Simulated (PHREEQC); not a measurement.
PHREEQC input (ion-association model, phreeqc.dat):

```
SOLUTION 1
  temp 60
  units mmol/kgw
  pH 7 charge
END
USE solution 1
INCREMENTAL_REACTIONS true
KINETICS 1
  Quartz
    -formula SiO2
    -m0 1.8
    -parms 6.1 1
  -steps 30000 17500 27900 43600 70000 111000 175000 279000 436000 700000 1.11e+06 1.75e+06 2.79e+06 4.36e+06 7e+06 1.11e+07
  -cvode true
EQUILIBRIUM_PHASES 1
  CO2(g) -3.4 10
  O2(g) -0.68 10
SELECTED_OUTPUT 1
  -reset false
  -pH true
  -pe true
  -ionic_strength true
  -water true
  -kinetic_reactants Quartz
  -totals C Si C(-4) C(4)
  -molalities H+ H4SiO4 CO3-2 OH- O2 HCO3- CO2 (CO2)2 H3SiO4- H2SiO4-2
  -saturation_indices Quartz
PRINT
  -reset false
END
```

Selected output (columns that matter, 16 of 16 rows; time (s) added in front):

```
time (s)	pH	mu	C	Si	m_H+	m_H4SiO4	m_OH-	m_HCO3-	si_Quartz	k_Quartz	dk_Quartz
30000	5.7309	1.8613e-06	8.356e-06	3.0308e-07	1.8612e-06	3.0302e-07	5.2049e-08	1.8089e-06	-2.9994	1.8	-3.0308e-07
47500	5.7309	1.8613e-06	8.356e-06	4.7975e-07	1.8612e-06	4.7965e-07	5.2048e-08	1.8089e-06	-2.7999	1.8	-1.7666e-07
75400	5.7309	1.8613e-06	8.3559e-06	7.6118e-07	1.8612e-06	7.6102e-07	5.2048e-08	1.8089e-06	-2.5994	1.8	-2.8143e-07
119000	5.7309	1.8614e-06	8.3559e-06	1.2005e-06	1.8613e-06	1.2002e-06	5.2046e-08	1.8089e-06	-2.4016	1.8	-4.3928e-07
189000	5.7309	1.8614e-06	8.3558e-06	1.9044e-06	1.8614e-06	1.904e-06	5.2044e-08	1.8088e-06	-2.2012	1.8	-7.0393e-07
300000	5.7309	1.8616e-06	8.3557e-06	3.0172e-06	1.8615e-06	3.0166e-06	5.2041e-08	1.8087e-06	-2.0013	1.8	-1.1128e-06
475000	5.7308	1.8617e-06	8.3555e-06	4.7633e-06	1.8617e-06	4.7623e-06	5.2036e-08	1.8085e-06	-1.803	1.8	-1.7461e-06
754000	5.7308	1.862e-06	8.3552e-06	7.5262e-06	1.862e-06	7.5246e-06	5.2027e-08	1.8082e-06	-1.6044	1.8	-2.7629e-06
1.19e+06	5.7307	1.8625e-06	8.3548e-06	1.1793e-05	1.8624e-06	1.179e-05	5.2015e-08	1.8078e-06	-1.4093	1.8	-4.2665e-06
1.89e+06	5.7305	1.8632e-06	8.3541e-06	1.8515e-05	1.8631e-06	1.8511e-05	5.1995e-08	1.8071e-06	-1.2134	1.8	-6.7218e-06
3e+06	5.7302	1.8643e-06	8.353e-06	2.8857e-05	1.8642e-06	2.8851e-05	5.1964e-08	1.806e-06	-1.0207	1.8	-1.0343e-05
4.75e+06	5.7299	1.8659e-06	8.3514e-06	4.4405e-05	1.8659e-06	4.4395e-05	5.1919e-08	1.8044e-06	-0.8335	1.8	-1.5547e-05
7.54e+06	5.7293	1.8684e-06	8.3491e-06	6.7388e-05	1.8683e-06	6.7374e-05	5.1851e-08	1.8021e-06	-0.6523	1.7999	-2.2984e-05
1.19e+07	5.7285	1.8717e-06	8.3459e-06	9.9281e-05	1.8717e-06	9.926e-05	5.1758e-08	1.7988e-06	-0.4841	1.7999	-3.1892e-05
1.89e+07	5.7275	1.8762e-06	8.3416e-06	0.00014169	1.8762e-06	0.00014166	5.1635e-08	1.7945e-06	-0.3296	1.7999	-4.2413e-05
3e+07	5.7263	1.8815e-06	8.3366e-06	0.00019156	1.8814e-06	0.00019152	5.1491e-08	1.7895e-06	-0.1986	1.7998	-4.9867e-05
```

Species that the database lacks are ignored. Away from 25 °C the constants follow the database's enthalpies or fits; those with neither stay at their 25 °C values.
